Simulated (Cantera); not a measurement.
# Dilute partial oxidation

A perfectly stirred reactor is fed with C2H6 : O2 : N2 : H2 = 0.026 : 0.02 : 1 : 0.0016 (molar parts), equivalence ratio 4.6, at 6900 Torr; it is held at 923 K, and followed from long to short residence time.

Cantera simulation using GRI-Mech 3.0 (53 species, 325 reactions); the numbers are that mechanism's predictions, not measurements. Below about 950 K walls govern HO2 and H2O2 in real vessels. The temperature is held fixed by assumption; the heat of reaction is taken as removed at once.

```json
[
 {"τ (s)": "6.9", "x C2H6": "0.00702", "x O2": "9.23e-5", "x HO2": "1.76e-6", "x OH": "5.04e-10", "x CO2": "0.00464", "x N2O": "4.34e-9", "x CH2O": "0.000175"},
 {"τ (s)": "2.2", "x C2H6": "0.00747", "x O2": "0.000168", "x HO2": "3.56e-6", "x OH": "1.51e-9", "x CO2": "0.00363", "x N2O": "3.16e-9", "x CH2O": "0.000280"},
 {"τ (s)": "0.68", "x C2H6": "0.00792", "x O2": "0.000330", "x HO2": "7.39e-6", "x OH": "4.69e-9", "x CO2": "0.00272", "x N2O": "2.33e-9", "x CH2O": "0.000412"},
 {"τ (s)": "0.21", "x C2H6": "0.00837", "x O2": "0.000746", "x HO2": "1.61e-5", "x OH": "1.48e-8", "x CO2": "0.00195", "x N2O": "1.82e-9", "x CH2O": "0.000502"},
 {"τ (s)": "0.067", "x C2H6": "0.0248", "x O2": "0.0191", "x HO2": "1.38e-7", "x OH": "<1e-12", "x CO2": "<1e-12", "x N2O": "2.88e-12", "x CH2O": "6.86e-9"},
 {"τ (s)": "0.021", "x C2H6": "0.0248", "x O2": "0.0191", "x HO2": "3.67e-8", "x OH": "<1e-12", "x CO2": "<1e-12", "x N2O": "<1e-12", "x CH2O": "8.06e-10"},
 {"τ (s)": "0.0065", "x C2H6": "0.0248", "x O2": "0.0191", "x HO2": "1.07e-8", "x OH": "<1e-12", "x CO2": "<1e-12", "x N2O": "<1e-12", "x CH2O": "1.34e-10"},
 {"τ (s)": "0.0020", "x C2H6": "0.0248", "x O2": "0.0191", "x HO2": "3.15e-9", "x OH": "<1e-12", "x CO2": "<1e-12", "x N2O": "<1e-12", "x CH2O": "3.01e-11"},
 {"τ (s)": "0.00064", "x C2H6": "0.0248", "x O2": "0.0191", "x HO2": "9.16e-10", "x OH": "<1e-12", "x CO2": "<1e-12", "x N2O": "<1e-12", "x CH2O": "7.90e-12"}
]
```
x: mole fraction; the columns are a selection and need not sum to one.
